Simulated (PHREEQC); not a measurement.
Part of a PHREEQC output (ion-association model, phreeqc.dat) (species under 1e-09 mol/kgw left out):

```
Initial solution 1.

-----------------------------Solution composition------------------------------

	Elements           Molality       Moles

	C(4)              2.269e-03   2.269e-03
	Cl                5.400e-03   5.400e-03
	K                 5.400e-03   5.400e-03
	Na                5.600e-03   5.600e-03
	P                 1.700e-03   1.700e-03

----------------------------Description of solution----------------------------

                                       pH  =   8.365      Charge balance
                                       pe  =   4.000
    Specific Conductance (µS/cm,  20°C)  = 1106
                        Density (g/cm³)  =   0.99883
                               Volume (L)  =   1.00201
                        Activity of water  =   1.000
                 Ionic strength (mol/kgw)  =   1.260e-02
                       Mass of water (kg)  =   1.000e+00
                 Total alkalinity (eq/kg)  =   3.900e-03
                       Total CO2 (mol/kg)  =   2.269e-03
                       Temperature (°C)  =  20.00
                  Electrical balance (eq)  =   2.238e-19
 Percent error, 100*(Cat-|An|)/(Cat+|An|)  =   0.00
                               Iterations  =   9
                                  Total H  = 1.110164e+02
                                  Total O  = 5.551980e+01

----------------------------Distribution of species----------------------------

                                               Log       Log       Log    mole V
   Species          Molality    Activity  Molality  Activity     Gamma  cm³/mol

   OH-             1.779e-06   1.584e-06    -5.750    -5.800    -0.050     -4.24
   H+              4.765e-09   4.320e-09    -8.322    -8.365    -0.043      0.00
   H2O             5.551e+01   9.997e-01     1.744    -0.000     0.000     18.05
C(4)          2.269e-03
   HCO3-           2.211e-03   1.983e-03    -2.655    -2.703    -0.047     24.38
   CO3-2           2.990e-05   1.933e-05    -4.524    -4.714    -0.189     -5.44
   CO2             2.058e-05   2.064e-05    -4.687    -4.685     0.001     34.19
   NaHCO3          5.714e-06   5.731e-06    -5.243    -5.242     0.001      1.80
   NaCO3-          1.558e-06   1.391e-06    -5.808    -5.857    -0.049     -1.41
Cl            5.400e-03
   Cl-             5.400e-03   4.814e-03    -2.268    -2.317    -0.050     17.98
K             5.400e-03
   K+              5.389e-03   4.802e-03    -2.268    -2.319    -0.050      8.90
   KHPO4-          1.072e-05   9.609e-06    -4.970    -5.017    -0.047     38.57
Na            5.600e-03
   Na+             5.582e-03   4.994e-03    -2.253    -2.302    -0.048     -1.64
   NaHPO4-         1.114e-05   9.992e-06    -4.953    -5.000    -0.047     34.45
   NaHCO3          5.714e-06   5.731e-06    -5.243    -5.242     0.001      1.80
   NaCO3-          1.558e-06   1.391e-06    -5.808    -5.857    -0.049     -1.41
P             1.700e-03
   HPO4-2          1.596e-03   1.026e-03    -2.797    -2.989    -0.192      7.14
   H2PO4-          8.192e-05   7.346e-05    -4.087    -4.134    -0.047     33.40
   NaHPO4-         1.114e-05   9.992e-06    -4.953    -5.000    -0.047     34.45
   KHPO4-          1.072e-05   9.609e-06    -4.970    -5.017    -0.047     38.57
   PO4-3           2.698e-07   9.675e-08    -6.569    -7.014    -0.445    -22.17

------------------------------Saturation indices-------------------------------

  Phase               SI** log IAP   log K(293 K,   1 atm)

  CO2(g)           -3.28     -4.69   -1.41  CO2
  H2(g)           -24.77    -27.86   -3.09  H2
  H2O(g)           -1.63     -0.00    1.63  H2O
  Halite           -6.18     -4.62    1.57  NaCl
  O2(g)           -35.45    -38.31   -2.85  O2
  Sylvite          -5.51     -4.64    0.87  KCl

**For a gas, SI = log10(fugacity). Fugacity = pressure * phi / 1 atm.
  For ideal gases, phi = 1.
```

Problem. What share of the P does its main species hold, and what mean charge does dissolved P carry?

Solution. HPO4-2 holds 94 % of the P; over all its species the charge per P is -1.94.

No solid was allowed to form. Rows of some solids may be left out of the saturation table. The pe isn't typed and stays at its default of 4, so the indices of metals, sulfur and redox gases mean little.
